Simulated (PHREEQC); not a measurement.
Predominance of As at 25 °C: total As 2e-05 mol/kgw, in an inert sodium salt; pH is set by adding NaOH or an inert acid, and the ionic strength runs from 0.10 to 0.24 mol/kgw over the map. No CO2 enters from the air. The second axis is pe, inside the stability field of water, with full redox equilibrium. Only these solids could form: Arsenolite, As_native.  Each point names the form that holds most of the As.

Equilibrium calculation in PHREEQC: ion-association model, wateq4f.dat.

At pe = -1, how does the predominant form change with pH (grid from 2 to 13, step 1)?

As_native (solid) at pH 2 to 3; H3AsO3 (aq) at pH 4 to 7; HAsO4-2 at pH 8 to 11; AsO4-3 at pH 12 to 13.

At pe = -8, how does the predominant form change with pH (grid from 9 to 13, step 1)?

As_native (solid) at pH 9 to 10; H2AsO3- at pH 11; AsO4-3 at pH 12 to 13.

Phases and species missing from the database can't appear, and slow reactions may keep a real system off this map.
